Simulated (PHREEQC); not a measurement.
A made-up water analysis in mmol/kgw, 60 °C, pH 2.95: Na 106; K 15.1; Ca 4.06; Mg 7.65; Cl 3.85; S(6) 71.4; Si 1.5; Sr 0.139.

Valence states are taken as typed.

Computed with PHREEQC (Pitzer model, pitzer.dat).

Problem. The ionic strength comes out as 0.221 mol/kgw. What activity coefficients do K+, Na+, SO4-2, H+, Ca+2 get?

Solution. K+ 0.68, Na+ 0.69, SO4-2 0.21, H+ 0.64, Ca+2 0.12. Single-ion values are on the MacInnes scale.

No solid was allowed to form. Saturation is exceeded, for instance for Celestite; the values hold only as long as no solid forms. At this temperature some constants are extrapolated from 25 °C, and those without enthalpy data are left unchanged.
